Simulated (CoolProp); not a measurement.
A simple Rankine cycle with isopentane: condensing at 317.15 K, boiler at 1.05 MPa, turbine inlet 431.2 K, turbine efficiency 0.7, pump efficiency 0.8, no recuperator. Each further row changes one setting.

Values from CoolProp's reference Helmholtz-energy equation of state, Lemmon 2006. It is a short technical equation, of lower accuracy than the large ones.

| case | thermal efficiency (%) | net work (kJ/kg) | heat in (kJ/kg) | turbine exit temperature (K) | volume ratio over the turbine |
|---|---|---|---|---|---|
| as stated | 9.8 | ___ | 540 | 396.6 | 6.42 |
| turbine inlet 451.2 K | 9.6 | 56.7 | 589 | ___ | ___ |
| condensing temperature 309.15 K | ___ | 60.6 | 559 | 392.5 | 8.24 |
| boiler pressure 0.735 MPa | 8.1 | 44.5 | 549 | 404.8 | 4.35 |
| turbine efficiency 0.6 | 8.4 | ___ | 540 | 400.3 | 6.49 |

Q: Some entries are withheld; supply them.

A: 
- as stated, net work (kJ/kg): 53.1
- turbine inlet 451.2 K, turbine exit temperature (K): 417.5
- turbine inlet 451.2 K, volume ratio over the turbine: 6.31
- condensing temperature 309.15 K, thermal efficiency (%): 10.9
- turbine efficiency 0.6, net work (kJ/kg): 45.3
